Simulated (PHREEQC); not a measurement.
0.3 g of hydrous ferric oxide (600 m²/g; 0.2 weak and 0.005 strong sites per Fe, Dzombak-Morel constants, diffuse double layer) in 1 kg of water with 0.3 mol/kgw of an inert sodium salt and 0.00079 mmol/kgw CdCl2, at 25 °C; the pH is set by adding NaOH or the inert anion's acid. O2 is buffered at 0.21 atm. The system is closed to CO2. No solid was allowed to form.

The series has 17 steps of pH, from 4 to 12.

Computed with PHREEQC (ion-association model, wateq4f.dat).

Problem. Near which pH is half of the Cd sorbed, and on which side is more sorbed?

Solution. Near pH 6.3, with more sorbed at higher pH.

Species that the database lacks are ignored.
